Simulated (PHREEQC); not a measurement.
Consider water at 25 °C with 0.0013 mol/kgw FeCl3, 0.0044 mol/kgw CuCl2, 0.001 mol/kgw NaHCO3, 0.00016 mol/kgw NaCl and 0.00054 mol/kgw Na2SO4. Closed to the air; pH follows from the charge balance.

Equilibrium calculation in PHREEQC: ion-association model, wateq4f.dat.

### Question
Give the saturation index SI = log(IAP/K) of Fe(OH)3(a) (Fe(OH)3), Jarosite-Na (NaFe3(SO4)2(OH)6), Chalcanthite (CuSO4:5H2O), Cu(OH)2 (Cu(OH)2), Atacamite (Cu2(OH)3Cl), Tenorite (CuO), Goethite (FeOOH), before anything precipitates. Which could form?

### Answer
Fe(OH)3(a) +0.63; Jarosite-Na +1.67; Chalcanthite -3.65; Cu(OH)2 -4.51; Atacamite -4.41; Tenorite -3.49; Goethite +6.52. Supersaturated: Fe(OH)3(a), Jarosite-Na, Goethite. (pH 3.36.)
